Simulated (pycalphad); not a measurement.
Computed with pycalphad from the COST 507 light-alloy database (1999), at 1 atm. The database dates from 1999; later assessments differ in places, in temperatures and in the compounds included. Kinetics are ignored, which matters at the lower temperatures.

Q: How does the equilibrium phase assembly of Ti-27.45Si (wt.%) change on cooling from 2327 °C to 227 °C?

A: 
| T (°C) | phases above | phases below |
|---|---|---|
| 2117.2 | LIQUID | LIQUID + SI3TI5 |
| 1984.9 | LIQUID + SI3TI5 | SI3TI5 |
| 1570.8 | SI3TI5 | SI3TI5 + SI4TI5 |
Changes were sought between steps of 100 K, so a narrower field can be missed.

Database names, with the compositions (at.%) that they take in these runs: SI3TI5: Ti 61 Si 38; SI4TI5: Ti 56 Si 44.
